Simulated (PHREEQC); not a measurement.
0.022 g of hydrous ferric oxide (600 m²/g; 0.2 weak and 0.005 strong sites per Fe, Dzombak-Morel constants, diffuse double layer) in 1 kg of water with 0.1 mol/kgw of an inert sodium salt and 1.7e-06 mol CdCl2 and 4.3e-07 mol CuCl2, at 25 °C; the pH is set by adding NaOH or the inert anion's acid. O2 is buffered at 0.21 atm. No CO2 enters from the air. No solid was allowed to form.

Base run: PHREEQC, ion-association model, wateq4f.dat. Each further column changes one thing. The table gives Cu sorbed (%).

```tsv
pH	base	no electrostatic term (-no_edl)	background salt from 0.1 to 0.01 mol/kgw	oxide from 0.022 to 0.11 g/kgw	2.7e-05 mol/kgw MgCl2 added
3	0.0	0.0	0.0	0.0	0.0
3.5	0.0	0.0	0.0	0.1	0.0
4	0.2	0.2	0.2	1.0	0.2
4.5	1.7	2.3	1.7	8.0	1.7
5	11.9	18.4	11.5	40.5	11.9
5.5	48.1	66.2	46.9	83.4	48.1
6.5	97.3	99.0	97.3	99.6	97.3
7	99.1	99.6	98.9	99.9	99.1
7.5	99.0	99.6	98.7	99.9	99.0
8	98.5	98.9	[?]	99.9	98.4
8.5	98.0	96.2	98.1	99.9	97.1
9	97.4	[?]	[?]	99.9	[?]
```

### Question
Some entries are withheld; supply them.

### Answer

- 8, background salt from 0.1 to 0.01 mol/kgw: 98.3
- 9, no electrostatic term (-no_edl): 83.7
- 9, background salt from 0.1 to 0.01 mol/kgw: 97.9
- 9, 2.7e-05 mol/kgw MgCl2 added: 92.0

The database's constant for dissolved Cu(OH)2 is higher than later reviews accept. The oxide is taken as insoluble; below pH 4 it would dissolve.
